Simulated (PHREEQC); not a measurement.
PHREEQC input (ion-association model, phreeqc.dat):

```
SOLUTION 1
  temp 25
  units mol/kgw
  pH 7 charge
  F 0.0187
  Na 0.014
END
```

Output (species under 1e-08 mol/kgw left out):

```
Initial solution 1.

-----------------------------Solution composition------------------------------

	Elements           Molality       Moles

	F                 1.870e-02   1.870e-02
	Na                1.400e-02   1.400e-02

----------------------------Description of solution----------------------------

                                       pH  =   3.640      Charge balance
                                       pe  =   4.000
    Specific Conductance (µS/cm,  25°C)  = 1425
                        Density (g/cm³)  =   0.99770
                               Volume (L)  =   1.00299
                        Activity of water  =   0.999
                 Ionic strength (mol/kgw)  =   1.417e-02
                       Mass of water (kg)  =   1.000e+00
                 Total alkalinity (eq/kg)  =  -4.700e-03
                       Temperature (°C)  =  25.00
                  Electrical balance (eq)  =   1.324e-17
 Percent error, 100*(Cat-|An|)/(Cat+|An|)  =   0.00
                               Iterations  =   8
                                  Total H  = 1.110171e+02
                                  Total O  = 5.550622e+01

----------------------------Distribution of species----------------------------

                                               Log       Log       Log    mole V
   Species          Molality    Activity  Molality  Activity     Gamma  cm³/mol

   H+              2.540e-04   2.290e-04    -3.595    -3.640    -0.045      0.00
   H2O             5.551e+01   9.994e-01     1.744    -0.000     0.000     18.07
F             1.870e-02
   F-              1.394e-02   1.233e-02    -1.856    -1.909    -0.053     -1.23
   HF              4.220e-03   4.234e-03    -2.375    -2.373     0.001     12.50
   HF2-            2.258e-04   2.003e-04    -3.646    -3.698    -0.052     22.14
   NaF             8.744e-05   8.772e-05    -4.058    -4.057     0.001      7.26
Na            1.400e-02
   Na+             1.391e-02   1.237e-02    -1.857    -1.908    -0.051     -1.35
   NaF             8.744e-05   8.772e-05    -4.058    -4.057     0.001      7.26

------------------------------Saturation indices-------------------------------

  Phase               SI** log IAP   log K(298 K,   1 atm)

  H2(g)           -15.33    -18.43   -3.10  H2
  H2O(g)           -1.50     -0.00    1.50  H2O
  O2(g)           -52.63    -55.52   -2.89  O2

**For a gas, SI = log10(fugacity). Fugacity = pressure * phi / 1 atm.
  For ideal gases, phi = 1.
```

This is a speciation only: nothing precipitates in the calculation. Rows of some solids may be left out of the saturation table. The pe isn't typed and stays at its default of 4, so the indices of metals, sulfur and redox gases mean little.
